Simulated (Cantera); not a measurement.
# Thermodynamics of carbothermic reduction, feed PbO + C + N₂ + CO

Charge: 1 mol PbO, 0.55 mol C, 1 mol N₂, 0.84 mol CO, at 1602 °C and 13300 Pa.

Equilibrium computed with Cantera from the NASA thermochemical tables; the gas is ideal and each condensed phase is pure. Candidate condensed phases: C, Pb, PbO, PbO₂, Pb₃O₄; 27 gas species. Gases not in the tables: (PbO)n polymers. Rates play no part.

```
Item                                        Value
--------------------------------------  ---------
x(N₂)                                       0.295
x(Pb)                                       0.293
x(CO)                                       0.279
x(CO₂)                                      0.131
x(PbO)                                    0.00157
x(Pb₂)                                    7.21e-5
x(NO)                                     3.96e-6
gas amount                              3.390 mol
log10 activity of Pb(l) (absent)            -1.05
log10 activity of C(graphite) (absent)      -5.42
```
